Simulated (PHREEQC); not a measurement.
Make-up at 20 °C: 0.24 mmol/kgw CaSO4, 3.3 mmol/kgw NaF and 0.05 mmol/kgw Na2SO4. Closed to the air; pH follows from the charge balance.

Model: ion-association model, phreeqc.dat, run in PHREEQC.

Q: Give the saturation index SI = log(IAP/K) of Fluorite (CaF2), Gypsum (CaSO4:2H2O), before anything precipitates. Which could form?

A: Fluorite +1.88; Gypsum -2.84. Supersaturated: Fluorite. (pH 7.43.)

A positive SI says that a solid can form, not how fast.
